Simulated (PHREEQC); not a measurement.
Part of a PHREEQC output (ion-association model, phreeqc.dat) (species under 1e-09 mol/kgw left out):

```
Initial solution 1.

-----------------------------Solution composition------------------------------

	Elements           Molality       Moles

	Na                1.500e-02   1.500e-02
	P                 1.040e-02   1.040e-02

----------------------------Description of solution----------------------------

                                       pH  =   6.925      Charge balance
                                       pe  =   4.000
    Specific Conductance (µS/cm,  25°C)  = 1234
                        Density (g/cm³)  =   0.99818
                               Volume (L)  =   1.00317
                        Activity of water  =   1.000
                 Ionic strength (mol/kgw)  =   1.945e-02
                       Mass of water (kg)  =   1.000e+00
                 Total alkalinity (eq/kg)  =   4.600e-03
                       Temperature (°C)  =  25.00
                  Electrical balance (eq)  =   2.370e-17
 Percent error, 100*(Cat-|An|)/(Cat+|An|)  =   0.00
                               Iterations  =   7
                                  Total H  = 1.110286e+02
                                  Total O  = 5.554782e+01

----------------------------Distribution of species----------------------------

                                               Log       Log       Log    mole V
   Species          Molality    Activity  Molality  Activity     Gamma  cm³/mol

   H+              1.336e-07   1.190e-07    -6.874    -6.925    -0.050      0.00
   OH-             9.793e-08   8.504e-08    -7.009    -7.070    -0.061     -3.99
   H2O             5.551e+01   9.996e-01     1.744    -0.000     0.000     18.07
Na            1.500e-02
   Na+             1.492e-02   1.305e-02    -1.826    -1.884    -0.058     -1.32
   NaHPO4-         7.700e-05   6.753e-05    -4.113    -4.171    -0.057     34.88
P             1.040e-02
   H2PO4-          5.800e-03   5.086e-03    -2.237    -2.294    -0.057     33.33
   HPO4-2          4.523e-03   2.654e-03    -2.345    -2.576    -0.231      7.12
   NaHPO4-         7.700e-05   6.753e-05    -4.113    -4.171    -0.057     34.88
   H3PO4           8.869e-08   8.909e-08    -7.052    -7.050     0.002     47.41
   PO4-3           3.495e-08   1.006e-08    -7.457    -7.997    -0.541    -22.34

------------------------------Saturation indices-------------------------------

  Phase               SI** log IAP   log K(298 K,   1 atm)

  H2(g)           -21.90    -25.00   -3.10  H2
  H2O(g)           -1.50     -0.00    1.50  H2O
  O2(g)           -39.49    -42.38   -2.89  O2

**For a gas, SI = log10(fugacity). Fugacity = pressure * phi / 1 atm.
  For ideal gases, phi = 1.
```

### Question
What share of the P does its main species hold, and what mean charge does dissolved P carry?

### Answer
H2PO4- holds 56 % of the P; over all its species the charge per P is -1.43.

No solid was allowed to form. Complexes and solids missing from the database can't appear. Rows of some solids may be left out of the saturation table. The pe isn't typed and stays at its default of 4, so the indices of metals, sulfur and redox gases mean little.
